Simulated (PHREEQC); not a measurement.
NaOH is added in steps, without added water, to 1 kg of water holding 0.55 mol HNO3, 0.00049 mol K2SO4 and 0.0087 mol CO2, at 20 °C. O2 is buffered at 0.21 atm. No CO2 enters from the air. No solid was allowed to form.

Base run: PHREEQC, ion-association model, wateq4f.dat. Each further column changes one thing. The table gives pH.

```
NaOH added (mol)   base  K2SO4 replaced by CuSO4 at the same molality  HNO3 replaced by KNO3 at the same molality  temperature from 20 to 60 °C  solids may form
----------------  -----  --------------------------------------------  ------------------------------------------  ----------------------------  ---------------
0                  0.38                                          0.38                                        4.18                          0.39             0.38
0.045              0.42                                          0.42                                       12.41                          0.42             0.42
0.09               0.46                                          0.46                                       12.83                          0.46             0.46
0.135              0.50                                          0.50                                       13.03                          0.51             0.50
0.18               0.55                                          0.55                                       13.17                          0.56             0.55
0.225              0.61                                          0.61                                       13.28                          0.62             0.61
0.27               0.67                                          0.67                                       13.36                          0.68             0.67
0.33               0.78                                          0.78                                       13.45                          0.79             0.78
0.375              0.88                                          0.88                                       13.50                          0.89             0.88
0.42               1.01                                          1.01                                       13.55                          1.02             1.01
0.465              1.19                                          1.19                                       13.60                          1.20             1.19
0.51               1.52                                          1.52                                       13.64                          1.53             1.52
0.555              6.25                                          6.22                                       13.67                          6.15             6.25
0.6               12.48                                         12.46                                       13.71                         11.33            12.48
```

 In at least one series the solution becomes supersaturated in solids that the run did not let form, among them Tenorite, Malachite, Brochantite, Cu2(OH)3NO3. The database's constant for dissolved Cu(OH)2 is higher than later reviews accept. The ionic strength passes 0.7 mol/kgw, the rough limit of the ion-association models, in part of: HNO3 replaced by KNO3 at the same molality. At this temperature some constants are extrapolated from 25 °C, and those without enthalpy data are left unchanged. Solids allowed in the column 'solids may form': Mirabilite, Nahcolite, Natron.
